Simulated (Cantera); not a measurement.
A freely propagating, adiabatic, planar premixed flame of 5.17 % CH4, 1.50 % H2, 16.3 % O2, 62.0 % N2, 15.0 % H2O, equivalence ratio 0.68, unburnt at 573 K and 0.484 atm; mixture-averaged transport, grid criteria slope 0.08 and curve 0.16, no radiation.

Model: GRI-Mech 3.0 (53 species, 325 reactions), integrated in Cantera. Burning velocities carry a grid error of a few per cent, more on coarse grids.

x: mole fraction of selected species; z is measured from the peak of heat release.

```csv
z (mm),T (K),u (m/s),x CH4,x H2,x O2,x H2O2,x O,x CH2O
-3.49,574,0.559,0.0517,0.0146,0.163,5.32e-8,<1e-8,2.79e-7
-2.33,577,0.562,0.0515,0.0142,0.163,4.55e-7,<1e-8,3.17e-6
-1.74,588,0.573,0.0509,0.0136,0.163,1.71e-6,<1e-8,1.48e-5
-1.16,639,0.623,0.0482,0.0127,0.159,7.46e-6,2.06e-8,9.54e-5
-0.582,893,0.875,0.0347,0.0114,0.139,2.06e-5,4.16e-6,0.000517
-0.291,1162,1.14,0.0199,0.0105,0.113,1.48e-5,5.64e-5,0.000618
0,1435,1.41,___,___,___,___,___,___
0.291,1558,1.53,0.000338,0.00581,0.0655,8.40e-7,0.00169,4.05e-5
0.582,1610,1.57,___,___,0.0600,___,___,___
1.16,1669,1.63,2.66e-8,0.00345,0.0564,4.96e-7,0.00158,<1e-8
2.33,1724,1.67,<1e-8,0.00204,0.0543,2.95e-7,0.000900,<1e-8
4.65,1758,1.70,<1e-8,0.000862,0.0534,1.57e-7,0.000372,<1e-8
9.30,1774,1.72,<1e-8,0.000293,0.0532,7.74e-8,0.000127,<1e-8
```

Question: Complete the blanks.

Answer: 
- 0, x CH4: 0.00491
- 0, x H2: 0.00863
- 0, x O2: 0.0826
- 0, x H2O2: 1.80e-6
- 0, x O: 0.000546
- 0, x CH2O: 0.000344
- 0.582, x CH4: 1.27e-5
- 0.582, x H2: 0.00450
- 0.582, x H2O2: 7.16e-7
- 0.582, x O: 0.00197
- 0.582, x CH2O: 1.77e-6
